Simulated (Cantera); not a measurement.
A Cantera script and what it prints.

```python
import numpy as np
import cantera as ct

gas_names = """
    C CH CH2 CH3 CH2OH CH3O CH4 CH3OH CN CO CO2 COOH C2 C2H CHCO,ketyl C2H2,acetylene C2H2,vinylidene
    CH2CO,ketene C2H3,vinyl CH3CN CH3CO,acetyl C2H4 C2H4O,ethylen CH3CHO,ethanal CH3COOH (HCOOH)2 C2H5
    C2H6 CH3OCH3 C2H5OH CCN CNC C2N2 C2O C3 C3H3,propargyl C3H4,allene C3H4,propyne C3H4,cyclo-
    C3H5,allyl C3H6,propylene C3H6,cyclo- C3H6O C3H7,n-propyl C3H7,i-propyl C3H8 C3H8O,1propanol
    C3H8O,2propanol C3O2 C4 C4H2 C4H4,1,3-cyclo- C4H6,butadiene C4H6,2-butyne C4H6,cyclo- C4H8,1-butene
    C4H8,cis2-buten C4H8,tr2-butene C4H8,isobutene C4H8,cyclo- (CH3COOH)2 C4H9,n-butyl C4H9,i-butyl
    C4H9,s-butyl C4H9,t-butyl C4H10,isobutane C4H10,n-butane C4N2 C5 C5H6,1,3cyclo- C5H8,cyclo-
    C5H10,1-pentene C5H10,cyclo- C5H11,pentyl C5H11,t-pentyl C5H12,n-pentane C5H12,i-pentane
    CH3C(CH3)2CH3 C6H2 C6H5,phenyl C6H5O,phenoxy C6H6 C6H5OH,phenol C6H10,cyclo- C6H12,1-hexene
    C6H12,cyclo- C6H13,n-hexyl C7H7,benzyl C7H8 C7H8O,cresol C7H14,1-heptene C7H15,n-heptyl
    C7H16,n-heptane C8H8,styrene C8H10,ethylbenz C8H16,1-octene C8H17,n-octyl C8H18,isooctane
    C8H18,n-octane C9H19,n-nonyl C10H8,naphthale C10H21,n-decyl C12H9,o-bipheny C12H10,bipheny H HCN HCO
    HCCN HNC HNCO HNO HNO2 HNO3 HO2 H2 HCHO,formaldehy HCOOH H2O H2O2 N NCO NH NH2 NH3 NH2OH NO NO2 NO3
    N2 N2H2 N2H4 N2O O OH O2 O3 Ti TiO TiO2
""".split()
cond_names = """
    C(gr) C6H6(L) C7H8(L) C8H18(L),n-octa H2O(s) H2O(L) Ti(a) Ti(b) Ti(L) TiC(s) TiC(L) TiN(s) TiN(L)
    TiO(a) TiO(b) TiO(L) TiO2(ru) TiO2(L) Ti2O3(a) Ti2O3(b) Ti2O3(L) Ti3O5(a) Ti3O5(b) Ti3O5(L) Ti4O7(s)
    Ti4O7(L)
""".split()


def load(file, names, dense=False):
    # The tables refer to 1 bar. Condensed volumes are neglected.
    table = {s.name: s for s in ct.Species.list_from_file(file)}
    out = []
    for n in names:
        d = dict(table[n].input_data)
        d["thermo"] = dict(d["thermo"], **{"reference-pressure": 1e5})
        if dense:
            d["equation-of-state"] = {"model": "constant-volume", "density": "1e6 g/cm^3"}
        out.append(ct.Species.from_dict(d))
    return out


gas = ct.Solution(thermo="ideal-gas", species=load("nasa_gas.yaml", gas_names))
cond = {s.name: ct.Solution(thermo="fixed-stoichiometry", species=[s], name=s.name)
        for s in load("nasa_condensed.yaml", cond_names, dense=True)}
atoms = {
    'Ti': {'Ti': 1},
    'O2': {'O': 2},
    'N2': {'N': 2},
    'C3H8': {'C': 3, 'H': 8},
}
top_T = {'C(gr)': 4500}  # K; cautious upper limits of use, not melting points


def equilibrate(T, P, feed):
    n = {}
    for name, mol in feed.items():
        for a, k in atoms[name].items():
            n[a] = n.get(a, 0.0) + k * mol
    gas.TPX = T, P, n
    mass = sum(n.values()) * gas.mean_molecular_weight
    gas.equilibrate("TP")
    valid = [c for c in cond.values() if c.min_temp <= T <= top_T.get(c.name, c.max_temp)]
    mix = ct.Mixture([(gas, mass / gas.mean_molecular_weight)] + [(c, 0.0) for c in valid])
    mix.T, mix.P = T, P
    mix.equilibrate("TP", solver="vcs", rtol=1e-11, max_steps=5000)
    return mix


results = []
feed = {'Ti': 1, 'O2': 6.5, 'N2': 19, 'C3H8': 0.3}  # mol
T = 2175  # K
P = 13332.2  # Pa
mix = equilibrate(T, P, feed)
results.append((T, P, feed, dict(zip(mix.species_names, mix.species_moles))))
print(gas.report(threshold=0.0001))
for i in range(1, mix.n_phases):
    print(f"{mix.phase(i).name:16s} {mix.phase_moles(i):12.5e} mol")
```

It prints:

```
       temperature   2175 K
          pressure   13332 Pa
           density   0.021122 kg/m^3
  mean mol. weight   28.65 kg/kmol
   phase of matter   gas

                          1 kg             1 kmol
                     ---------------   ---------------
          enthalpy        1.4764e+06        4.2301e+07  J
   internal energy        8.4525e+05        2.4217e+07  J
           entropy            9919.9        2.8421e+05  J/K
    Gibbs function       -2.0099e+07       -5.7585e+08  J
 heat capacity c_p            1331.9             38158  J/K
 heat capacity c_v            1041.6             29844  J/K

                      mass frac. Y      mole frac. X     chem. pot. / RT
                     ---------------   ---------------   ---------------
                CO         0.0011987         0.0012261           -42.823
               CO2           0.05301           0.03451           -59.304
                 H        8.2422e-06        0.00023427           -14.927
                H2        2.1604e-05        0.00030703           -29.855
               H2O          0.028246          0.044922           -46.336
                NO          0.010371         0.0099021           -31.247
                N2           0.73284           0.74948            -29.53
                 O         0.0013746         0.0024616           -16.481
                OH         0.0027327         0.0046036           -31.409
                O2           0.17011           0.15232           -32.963
     [ +129 minor]        8.7006e-05        3.4105e-05

C(gr)             0.00000e+00 mol
Ti(L)             0.00000e+00 mol
TiC(s)            0.00000e+00 mol
TiN(s)            0.00000e+00 mol
TiO(L)            0.00000e+00 mol
TiO2(L)           9.99295e-01 mol
Ti2O3(L)          0.00000e+00 mol
Ti3O5(L)          0.00000e+00 mol
Ti4O7(L)          0.00000e+00 mol
```

Method: chemical equilibrium by Gibbs-energy minimisation in Cantera with the NASA 1993 tables (ideal gas, pure condensed phases).
